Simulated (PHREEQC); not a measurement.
Part of a PHREEQC output (ion-association model, wateq4f.dat) (species under 1e-09 mol/kgw left out):

```
Initial solution 1.

-----------------------------Solution composition------------------------------

	Elements           Molality       Moles

	Ag                3.200e-02   3.200e-02
	N(5)              5.600e-02   5.600e-02

----------------------------Description of solution----------------------------

                                       pH  =   1.691      Charge balance
                                       pe  =   4.000
                        Activity of water  =   0.998
                 Ionic strength (mol/kgw)  =   5.543e-02
                       Mass of water (kg)  =   1.000e+00
                 Total alkalinity (eq/kg)  =  -2.400e-02
                       Temperature (°C)  =  25.00
                  Electrical balance (eq)  =   5.261e-17
 Percent error, 100*(Cat-|An|)/(Cat+|An|)  =   0.00
                               Iterations  =   9
                                  Total H  = 1.110364e+02
                                  Total O  = 5.567422e+01

----------------------------Distribution of species----------------------------

                                               Log       Log       Log    mole V
   Species          Molality    Activity  Molality  Activity     Gamma  cm³/mol

   H+              2.400e-02   2.039e-02    -1.620    -1.691    -0.071      0.00
   H2O             5.551e+01   9.981e-01     1.744    -0.001     0.000     18.07
Ag            3.200e-02
   Ag+             3.143e-02   2.562e-02    -1.503    -1.591    -0.089     (0)
   AgNO3           5.745e-04   5.819e-04    -3.241    -3.235     0.006     (0)
N(5)          5.600e-02
   NO3-            5.543e-02   4.428e-02    -1.256    -1.354    -0.097     (0)
   AgNO3           5.745e-04   5.819e-04    -3.241    -3.235     0.006     (0)

------------------------------Saturation indices-------------------------------

  Phase               SI** log IAP   log K(298 K,   1 atm)

  Ag2O            -12.38      0.20   12.58  Ag2O
  AgMetal           7.92     -5.59  -13.51  Ag
  H2(g)           -11.38    -14.53   -3.15  H2
  H2O(g)           -1.51     -0.00    1.51  H2O
  O2(g)           -60.43    -63.32   -2.89  O2

**For a gas, SI = log10(fugacity). Fugacity = pressure * phi / 1 atm.
  For ideal gases, phi = 1.
```

Task: What share of the N does its main species hold, and what mean charge does dissolved N carry?

Result: NO3- holds 99 % of the N; over all its species the charge per N is -0.99.

Precipitation was switched off in this run. Rows of some solids may be left out of the saturation table. The pe isn't typed and stays at its default of 4, so the indices of metals, sulfur and redox gases mean little.
